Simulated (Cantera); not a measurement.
Stirred combustor or abatement burner

A perfectly stirred reactor is fed with 3.97 % C2H6, 20.1 % O2, 75.9 % N2, equivalence ratio 0.69, at 0.320 bar; it is adiabatic with a 725 K inlet, and is followed from long to short residence time, starting on the burning branch (τ in s: 0.15, 0.049, 0.017, 0.0056, 0.0019, 0.00063, 0.00021, 7.2e-05, 2.4e-05, 8.1e-06).

Model: GRI-Mech 3.0 (53 species, 325 reactions), integrated in Cantera.

```json
[
 {"τ (s)": "0.15", "T (K)": "2130", "x C2H6": "3.29e-7", "x O2": "0.0609", "x H": "0.000423", "x H2": "0.00112", "x H2O2": "4.40e-8", "x CH2": "5.59e-8", "x HCN": "3.98e-8"},
 {"τ (s)": "0.049", "T (K)": "2099", "x C2H6": "8.77e-7", "x O2": "0.0617", "x H": "0.000858", "x H2": "0.00175", "x H2O2": "4.78e-8", "x CH2": "1.28e-7", "x HCN": "3.60e-8"},
 {"τ (s)": "0.017", "T (K)": "2051", "x C2H6": "2.13e-6", "x O2": "0.0628", "x H": "0.00176", "x H2": "0.00271", "x H2O2": "6.00e-8", "x CH2": "2.60e-7", "x HCN": "3.36e-8"},
 {"τ (s)": "0.0056", "T (K)": "1985", "x C2H6": "5.42e-6", "x O2": "0.0643", "x H": "0.00339", "x H2": "0.00399", "x H2O2": "8.35e-8", "x CH2": "5.39e-7", "x HCN": "4.13e-8"},
 {"τ (s)": "0.0019", "T (K)": "1913", "x C2H6": "1.41e-5", "x O2": "0.0662", "x H": "0.00552", "x H2": "0.00527", "x H2O2": "1.18e-7", "x CH2": "1.13e-6", "x HCN": "6.73e-8"},
 {"τ (s)": "0.00063", "T (K)": "1839", "x C2H6": "4.18e-5", "x O2": "0.0694", "x H": "0.00736", "x H2": "0.00633", "x H2O2": "1.67e-7", "x CH2": "2.68e-6", "x HCN": "1.39e-7"},
 {"τ (s)": "0.00021", "T (K)": "1757", "x C2H6": "0.000168", "x O2": "0.0777", "x H": "0.00677", "x H2": "0.00723", "x H2O2": "2.44e-7", "x CH2": "8.46e-6", "x HCN": "3.89e-7"},
 {"τ (s)": "7.2e-5", "T (K)": "725", "x C2H6": "0.0397", "x O2": "0.201", "x H": "<1e-12", "x H2": "<1e-12", "x H2O2": "<1e-12", "x CH2": "<1e-12", "x HCN": "<1e-12"},
 {"τ (s)": "2.4e-5", "T (K)": "725", "x C2H6": "0.0397", "x O2": "0.201", "x H": "<1e-12", "x H2": "<1e-12", "x H2O2": "<1e-12", "x CH2": "<1e-12", "x HCN": "<1e-12"},
 {"τ (s)": "8.1e-6", "T (K)": "725", "x C2H6": "0.0397", "x O2": "0.201", "x H": "<1e-12", "x H2": "<1e-12", "x H2O2": "<1e-12", "x CH2": "<1e-12", "x HCN": "<1e-12"}
]
```
x: mole fraction; the columns are a selection and need not sum to one.
